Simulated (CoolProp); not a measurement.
A single-stage vapour-compression cycle with the fluid: evaporating at 293.15 K (dew point), condensing at 338.15 K (bubble point), superheat 2 K, subcooling 0 K, compressor efficiency 0.9, no pressure losses. The same conditions are run with several fluids, on thermodynamics alone (safety and materials aside).

The numbers come from the reference Helmholtz-energy equation of state of each fluid (ammonia: Gao 2020; R227EA: Lemmon 2016; fluoroethane (R161): Wu 2012; R365MFC: Lemmon 2016; 1-butene: Lemmon 2005; R1224YDZ: Akasaka 2023) in CoolProp.

| fluid | cooling COP | pressure ratio | discharge temperature (K) | refrigerating effect (kJ/kg) | volumetric capacity (kJ/m³) |
|---|---|---|---|---|---|
| ammonia | … | 3.44 | 397.5 | 968 | 6410 |
| R227EA | 3.69 | 3.40 | 338.1 | … | 1840 |
| fluoroethane (R161) | … | … | 357.4 | 241 | 4450 |
| R365MFC | 4.67 | … | 338.2 | 136 | … |
| 1-butene | 4.69 | 3.36 | … | 260 | 1640 |
| R1224YDZ | 4.63 | 4.09 | 338.1 | 115 | 905 |

Task: What belongs in the gaps?

Result: 
- ammonia, cooling COP: 4.77
- R227EA, refrigerating effect (kJ/kg): 59.9
- fluoroethane (R161), cooling COP: 4.38
- fluoroethane (R161), pressure ratio: 3.00
- R365MFC, pressure ratio: 4.96
- R365MFC, volumetric capacity (kJ/m³): 388
- 1-butene, discharge temperature (K): 341.0

The compression ends wet for: R227EA; R365MFC; R1224YDZ.
